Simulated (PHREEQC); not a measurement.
Part of a PHREEQC output (ion-association model, phreeqc.dat) (species under 1e-09 mol/kgw left out):

```
Initial solution 1.

-----------------------------Solution composition------------------------------

	Elements           Molality       Moles

	N(5)              2.297e-03   2.297e-03
	Na                9.700e-05   9.700e-05
	Pb                1.100e-03   1.100e-03

----------------------------Description of solution----------------------------

                                       pH  =   5.388      Charge balance
                                       pe  =   4.000
    Specific Conductance (µS/cm,  25°C)  = 300
                        Density (g/cm³)  =   0.99736
                               Volume (L)  =   1.00302
                        Activity of water  =   1.000
                 Ionic strength (mol/kgw)  =   3.337e-03
                       Mass of water (kg)  =   1.000e+00
                 Total alkalinity (eq/kg)  =   1.371e-18
                       Temperature (°C)  =  25.00
                  Electrical balance (eq)  =   6.247e-17
 Percent error, 100*(Cat-|An|)/(Cat+|An|)  =   0.00
                               Iterations  =   7
                                  Total H  = 1.110124e+02
                                  Total O  = 5.551311e+01

----------------------------Distribution of species----------------------------

                                               Log       Log       Log    mole V
   Species          Molality    Activity  Molality  Activity     Gamma  cm³/mol

   H+              4.340e-06   4.096e-06    -5.362    -5.388    -0.025      0.00
   OH-             2.633e-09   2.471e-09    -8.580    -8.607    -0.028     -4.08
   H2O             5.551e+01   9.999e-01     1.744    -0.000     0.000     18.07
N(5)          2.297e-03
   NO3-            2.269e-03   2.128e-03    -2.644    -2.672    -0.028     29.51
   PbNO3+          2.782e-05   2.613e-05    -4.556    -4.583    -0.027     (0)
Na            9.700e-05
   Na+             9.700e-05   9.114e-05    -4.013    -4.040    -0.027     -1.44
Pb            1.100e-03
   Pb+2            1.068e-03   8.300e-04    -2.972    -3.081    -0.109    -15.46
   PbNO3+          2.782e-05   2.613e-05    -4.556    -4.583    -0.027     (0)
   PbOH+           4.208e-06   3.951e-06    -5.376    -5.403    -0.027     (0)
   Pb2OH+3         1.294e-07   7.341e-08    -6.888    -7.134    -0.246     (0)

------------------------------Saturation indices-------------------------------

  Phase               SI** log IAP   log K(298 K,   1 atm)

  H2(g)           -18.82    -21.93   -3.10  H2
  H2O(g)           -1.50     -0.00    1.50  H2O
  O2(g)           -45.64    -48.53   -2.89  O2
  Pb(OH)2          -0.46      7.69    8.15  Pb(OH)2

**For a gas, SI = log10(fugacity). Fugacity = pressure * phi / 1 atm.
  For ideal gases, phi = 1.
```

### Question
What share of the N does its main species hold, and what mean charge does dissolved N carry?

### Answer
NO3- holds 99 % of the N; over all its species the charge per N is -0.98.

Precipitation was switched off in this run. Rows of some solids may be left out of the saturation table. The pe isn't typed and stays at its default of 4, so the indices of metals, sulfur and redox gases mean little.
